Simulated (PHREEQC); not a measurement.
Model water analysis in mmol/kgw, 25 °C, pH 6.67, pe -1.8:

| constituent | mmol/kgw |
|---|---|
| Na | 0.188 |
| K | 0.00277 |
| Ca | 0.0577 |
| Mg | 0.239 |
| Cl | 0.0339 |
| S(6) | 0.224 |
| Alkalinity (meq/kgw) | 0.323 |
| Br | 0.00298 |
| Sr | 0.000364 |
| Mn(2) | 0.00158 |
| Fe(2) | 0.000828 |

Valence states are taken as typed.

Computed with PHREEQC (ion-association model, phreeqc.dat).

Problem. Give the saturation index SI = log(IAP/K) of Siderite (FeCO3), Rhodochrosite (MnCO3), Gypsum (CaSO4:2H2O), before anything precipitates. Which could form?

Solution. Siderite -2.45; Rhodochrosite -1.93; Gypsum -3.48. All of them are undersaturated. (pH 6.67.)
